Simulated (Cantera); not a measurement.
A Cantera script and its output.

```python
import numpy as np
import cantera as ct

gas = ct.Solution("gri30.yaml")
gas.TPX = 500, 58000, {'C2H6': 1, 'O2': 2.69, 'N2': 11.6}
flame = ct.FreeFlame(gas, width=0.059)
flame.set_refine_criteria(ratio=3, slope=0.08, curve=0.16)
flame.transport_model = "mixture-averaged"
flame.solve(loglevel=0, auto=True)
z, T = flame.grid, flame.T
thick = (T[-1] - T[0]) / np.gradient(T, z).max()
show = ['C2H6', 'O2', 'NO', 'H2O2', 'O', 'N2O']
print(f"laminar burning velocity  {flame.velocity[0] * 100:.3f} cm/s")
print(f"burnt temperature         {T[-1]:.1f} K")
print(f"thermal thickness         {thick * 1e3:.4f} mm")
print(f"grid points               {len(z)}")
z0 = z[flame.heat_release_rate.argmax()]
print(f"{'z/mm':>9s}{'T/K':>9s}{'u/(m/s)':>9s}" + "".join(f"{s:>11s}" for s in show))
rows = []
for k in (-3, -2, -1.5, -1, -0.5, -0.25, 0, 0.25, 0.5, 1, 2, 4, 8):
    zz = z0 + k * thick
    rows.append([k * thick, np.interp(zz, z, T), np.interp(zz, z, flame.velocity),
                 *(np.interp(zz, z, flame.X[gas.species_index(s)]) for s in show)])
    print(f"{rows[-1][0] * 1e3:9.3f}{rows[-1][1]:9.1f}{rows[-1][2]:9.3f}" + "".join(f"{x:11.3e}" for x in rows[-1][3:]))
```

Result:

```
laminar burning velocity  76.015 cm/s
burnt temperature         2106.9 K
thermal thickness         0.6194 mm
grid points               147
     z/mm      T/K  u/(m/s)       C2H6         O2         NO       H2O2          O        N2O
   -1.858    500.3    0.763  6.524e-02  1.755e-01  5.208e-10  9.487e-08  5.199e-17  3.338e-13
   -1.239    503.6    0.771  6.496e-02  1.745e-01  6.181e-09  1.069e-06  2.083e-13  5.725e-12
   -0.929    516.2    0.794  6.447e-02  1.727e-01  3.176e-08  4.948e-06  1.676e-11  3.668e-11
   -0.619    601.4    0.937  6.182e-02  1.644e-01  3.166e-07  2.858e-05  5.871e-09  4.038e-10
   -0.310   1028.1    1.654  4.138e-02  1.238e-01  4.229e-06  6.767e-05  1.855e-06  4.129e-09
   -0.155   1413.6    2.333  1.674e-02  8.299e-02  9.861e-06  2.566e-05  3.981e-05  9.577e-09
    0.000   1753.9    2.949  1.140e-03  4.055e-02  1.901e-05  1.212e-06  3.559e-04  1.623e-08
    0.155   1913.4    3.226  6.954e-06  1.590e-02  3.323e-05  1.697e-07  8.852e-04  1.904e-08
    0.310   1959.2    3.296  1.587e-08  6.471e-03  4.638e-05  7.607e-08  1.099e-03  1.814e-08
    0.619   1982.4    3.321  1.281e-12  2.276e-03  5.945e-05  6.030e-08  1.027e-03  1.428e-08
    1.239   2002.2    3.344  1.066e-17  1.450e-03  6.641e-05  4.954e-08  8.336e-04  1.161e-08
    2.478   2026.6    3.379  4.779e-22  1.049e-03  6.965e-05  3.830e-08  6.061e-04  1.013e-08
    4.955   2055.2    3.421  1.040e-26  6.401e-04  7.240e-05  2.603e-08  3.638e-04  8.531e-09
```

Detailed kinetics in Cantera: GRI-Mech 3.0 (53 species, 325 reactions). Burning velocities carry a grid error of a few per cent, more on coarse grids.
